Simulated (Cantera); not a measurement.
A freely propagating, adiabatic, planar premixed flame of C₂H₆ : O₂ : N₂ = 1 : 2.69 : 11.6 (molar parts), equivalence ratio 1.3, unburnt at 700 K and 0.133 bar; multicomponent+Soret transport, grid criteria slope 0.08 and curve 0.16, no radiation.

Model: GRI-Mech 3.0 (53 species, 325 reactions), integrated in Cantera. Burning velocities carry a grid error of a few per cent, more on coarse grids.

Task: Predict: laminar burning velocity; thermal thickness; peak x(CH₄); peak x(H₂); peak x(CO).

Result: 
```json
{
  "laminar_burning_velocity": "177 cm/s",
  "thermal_thickness": "2.02 mm",
  "peak x(CH₄)": "0.00387",
  "peak x(H₂)": "0.0439",
  "peak x(CO)": "0.0854"
}
```
